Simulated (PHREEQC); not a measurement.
PHREEQC input (ion-association model, phreeqc.dat):

```
SOLUTION 1
  temp 91
  units mol/kgw
  pH 7 charge
  C(4) 0.019
  K 0.019
END
```

Output:

```
Initial solution 1.

-----------------------------Solution composition------------------------------

	Elements           Molality       Moles

	C(4)              1.900e-02   1.900e-02
	K                 1.900e-02   1.900e-02

----------------------------Description of solution----------------------------

                                       pH  =   8.084      Charge balance
                                       pe  =   4.000
    Specific Conductance (µS/cm,  91°C)  = 5816
                        Density (g/cm³)  =   0.96584
                               Volume (L)  =   1.03733
                        Activity of water  =   0.999
                 Ionic strength (mol/kgw)  =   1.926e-02
                       Mass of water (kg)  =   1.000e+00
                 Total alkalinity (eq/kg)  =   1.900e-02
                       Total CO2 (mol/kg)  =   1.900e-02
                       Temperature (°C)  =  91.00
                  Electrical balance (eq)  =   6.375e-14
 Percent error, 100*(Cat-|An|)/(Cat+|An|)  =   0.00
                               Iterations  =   5
                                  Total H  = 1.110309e+02
                                  Total O  = 5.556296e+01

----------------------------Distribution of species----------------------------

                                               Log       Log       Log    mole V
   Species          Molality    Activity  Molality  Activity     Gamma  cm³/mol

   OH-             5.842e-05   4.974e-05    -4.233    -4.303    -0.070     -5.06
   H+              9.392e-09   8.234e-09    -8.027    -8.084    -0.057      0.00
   H2O             5.551e+01   9.994e-01     1.744    -0.000     0.000     18.68
C(4)          1.900e-02
   HCO3-           1.843e-02   1.587e-02    -1.734    -1.799    -0.065     25.36
   CO2             3.142e-04   3.156e-04    -3.503    -3.501     0.002     38.18
   CO3-2           2.558e-04   1.408e-04    -3.592    -3.852    -0.259    -10.87
   (CO2)2          8.157e-09   8.194e-09    -8.088    -8.087     0.002     76.36
H(0)          5.580e-28
   H2              2.790e-28   2.803e-28   -27.554   -27.552     0.002     28.57
K             1.900e-02
   K+              1.900e-02   1.619e-02    -1.721    -1.791    -0.070     10.16
O(0)          2.902e-20
   O2              1.451e-20   1.458e-20   -19.838   -19.836     0.002     33.58

------------------------------Saturation indices-------------------------------

  Phase               SI** log IAP   log K(364 K,   1 atm)

  CO2(g)           -1.55     -3.50   -1.95  CO2
  H2(g)           -24.44    -27.55   -3.12  H2
  H2O(g)           -0.15     -0.00    0.15  H2O
  O2(g)           -16.72    -19.84   -3.11  O2

**For a gas, SI = log10(fugacity). Fugacity = pressure * phi / 1 atm.
  For ideal gases, phi = 1.
```

This is a speciation only: nothing precipitates in the calculation. At this temperature some constants are extrapolated from 25 °C, and those without enthalpy data are left unchanged. Rows of some solids may be left out of the saturation table. The pe isn't typed and stays at its default of 4, so the indices of metals, sulfur and redox gases mean little. Solids whose constants lack an enthalpy keep their 25 °C log K in the table.
